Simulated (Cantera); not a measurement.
Feed: 1 mol TEOS, 1.5 mol H2O, a varied amount of H2, equilibrated at 750 Torr.

Points: T (K) = 750, 800, 850, 900, 950, 1000, 1050, 1100, 1150, 1200; n(H2) (mol) = 1.2, 2, 3.3, 5.7, 9.6, 16, 28, 47.

Cantera's Mixture.equilibrate('TP', solver="vcs", rtol=1e-11, max_steps=5000) on the NASA tables stopped like this:

```
ERROR: FAILURE its = 5001!

*******************************************************************************
CanteraError thrown by MultiPhase::equilibrate:
VCS solver failed. Return code: -1
*******************************************************************************
```

Question: What got this run through?

Answer: Several could match; the one computed here: The failure is numerical, not chemical. The same input converged with solver="gibbs", rtol=1e-10, max_steps=50000, and the result passed a check of the equilibrium conditions:
```
    750        1.2  C(gr) + SiO2(Lqz)
    750          2  C(gr) + SiO2(Lqz)
    750        3.3  C(gr) + SiO2(Lqz)
    750        5.7  C(gr) + SiO2(Lqz)
    750        9.6  C(gr) + SiO2(Lqz)
    750         16  SiO2(Lqz)
    750         28  SiO2(Lqz)
    750         47  SiO2(Lqz)
    800        1.2  C(gr) + SiO2(Lqz)
    800          2  C(gr) + SiO2(Lqz)
    800        3.3  C(gr) + SiO2(Lqz)
    800        5.7  C(gr) + SiO2(Lqz)
    800        9.6  C(gr) + SiO2(Lqz)
    800         16  C(gr) + SiO2(Lqz)
    800         28  SiO2(Lqz)
    800         47  SiO2(Lqz)
    850        1.2  C(gr) + SiO2(hqz)
    850          2  C(gr) + SiO2(hqz)
    850        3.3  C(gr) + SiO2(hqz)
    850        5.7  C(gr) + SiO2(hqz)
    850        9.6  C(gr) + SiO2(hqz)
    850         16  C(gr) + SiO2(hqz)
    850         28  SiO2(hqz)
    850         47  SiO2(hqz)
    900        1.2  C(gr) + SiO2(hqz)
    900          2  C(gr) + SiO2(hqz)
    900        3.3  C(gr) + SiO2(hqz)
    900        5.7  C(gr) + SiO2(hqz)
    900        9.6  C(gr) + SiO2(hqz)
    900         16  C(gr) + SiO2(hqz)
    900         28  C(gr) + SiO2(hqz)
    900         47  SiO2(hqz)
    950        1.2  C(gr) + SiO2(hqz)
    950          2  C(gr) + SiO2(hqz)
    950        3.3  C(gr) + SiO2(hqz)
    950        5.7  C(gr) + SiO2(hqz)
    950        9.6  C(gr) + SiO2(hqz)
    950         16  C(gr) + SiO2(hqz)
    950         28  C(gr) + SiO2(hqz)
    950         47  SiO2(hqz)
   1000        1.2  C(gr) + SiO2(hqz)
   1000          2  C(gr) + SiO2(hqz)
   1000        3.3  C(gr) + SiO2(hqz)
   1000        5.7  C(gr) + SiO2(hqz)
   1000        9.6  C(gr) + SiO2(hqz)
   1000         16  C(gr) + SiO2(hqz)
   1000         28  C(gr) + SiO2(hqz)
   1000         47  C(gr) + SiO2(hqz)
   1050        1.2  C(gr) + SiO2(hqz)
   1050          2  C(gr) + SiO2(hqz)
   1050        3.3  C(gr) + SiO2(hqz)
   1050        5.7  C(gr) + SiO2(hqz)
   1050        9.6  C(gr) + SiO2(hqz)
   1050         16  C(gr) + SiO2(hqz)
   1050         28  C(gr) + SiO2(hqz)
   1050         47  C(gr) + SiO2(hqz)
   1100        1.2  C(gr) + SiO2(hqz)
   1100          2  C(gr) + SiO2(hqz)
   1100        3.3  C(gr) + SiO2(hqz)
   1100        5.7  C(gr) + SiO2(hqz)
   1100        9.6  C(gr) + SiO2(hqz)
   1100         16  C(gr) + SiO2(hqz)
   1100         28  C(gr) + SiO2(hqz)
   1100         47  C(gr) + SiO2(hqz)
   1150        1.2  C(gr) + SiO2(hqz)
   1150          2  C(gr) + SiO2(hqz)
   1150        3.3  C(gr) + SiO2(hqz)
   1150        5.7  C(gr) + SiO2(hqz)
   1150        9.6  C(gr) + SiO2(hqz)
   1150         16  C(gr) + SiO2(hqz)
   1150         28  C(gr) + SiO2(hqz)
   1150         47  C(gr) + SiO2(hqz)
   1200        1.2  C(gr) + SiO2(hqz)
   1200          2  C(gr) + SiO2(hqz)
   1200        3.3  C(gr) + SiO2(hqz)
   1200        5.7  C(gr) + SiO2(hqz)
   1200        9.6  C(gr) + SiO2(hqz)
   1200         16  C(gr) + SiO2(hqz)
   1200         28  C(gr) + SiO2(hqz)
   1200         47  C(gr) + SiO2(hqz)
```

The gas is ideal and each condensed phase is pure. The feed counts by its element totals alone. The tables hold silica as quartz up to 1696 K and as liquid above; real silica turns to tridymite and cristobalite and melts near 1996 K.
